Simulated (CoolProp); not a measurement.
A single-stage vapour-compression cycle with the fluid: evaporating at 316.15 K (dew point), condensing at 338.15 K (bubble point), superheat 0 K, subcooling 8 K, compressor efficiency 0.6, no pressure losses. The same conditions are run with several fluids, on thermodynamics alone (safety and materials aside).

Computed with CoolProp (reference Helmholtz-energy equation of state of each fluid (R1336mzz(E): Akasaka 2023; R1234ze(Z): Akasaka 2019; cyclohexane: Zhou 2014; hydrogen sulfide: Lemmon 2006; R1234yf: Lemmon 2022; R115: Lemmon 2016)).

```tsv
fluid	cooling COP	pressure ratio	discharge temperature (K)	refrigerating effect (kJ/kg)	volumetric capacity (kJ/m³)
R1336mzz(E)	8.08	1.87	338.6	116	2870
R1234ze(Z)	8.25	(withheld)	(withheld)	(withheld)	2710
cyclohexane	8.45	2.22	346.1	353	319
hydrogen sulfide	7.36	(withheld)	367.4	(withheld)	17800
R1234yf	7.52	1.67	341.9	108	6790
R115	6.96	(withheld)	341.2	64.0	7430
```

Some entries are withheld; supply them.


- R1234ze(Z), pressure ratio: 1.86
- R1234ze(Z), discharge temperature (K): 345.3
- R1234ze(Z), refrigerating effect (kJ/kg): 176
- hydrogen sulfide, pressure ratio: 1.57
- hydrogen sulfide, refrigerating effect (kJ/kg): 340
- R115, pressure ratio: 1.63
